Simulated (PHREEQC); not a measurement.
**Brackish or sea water: speciation**

A made-up water analysis in mmol/kgw, 25 °C, pH 8.07, pe 8.2:

```csv
constituent,mmol/kgw
Na,236
K,0.0653
Ca,0.353
Mg,14.1
Cl,251
S(6),0.749
Alkalinity (meq/kgw),1.98
N(5),2.06
Si,0.319
```

Cl is adjusted to close the charge balance.
Valence states are taken as typed.

Computed with PHREEQC (ion-association model, phreeqc.dat).

Problem. Give the saturation index SI = log(IAP/K) of Quartz (SiO2), Gypsum (CaSO4:2H2O), before anything precipitates. Which could form?

Solution. Quartz +0.51; Gypsum -3.32. Supersaturated: Quartz. (pH 8.07.)
